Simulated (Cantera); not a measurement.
Standard-state values (1 bar) from the NASA 1993 polynomials, evaluated with Cantera. Values are per mole of reaction as written; species without (g) are pure solids or liquids, kept so even where they would boil at 1 bar.

Problem. Between 300 and 1223 K, where is each reaction favourable under standard conditions?
- N(g) + CrO₃(g) + 3 H₂O(g) ⇌ CrN + 6 OH(g)

Solution. 
- N(g) + CrO₃(g) + 3 H₂O(g) ⇌ CrN + 6 OH(g): ΔG° is 618 kJ at 300 K and 450 kJ at 1223 K; it stays positive (K < 1). ΔH° is 685 kJ and ΔS° 192 J/K at 1223 K.
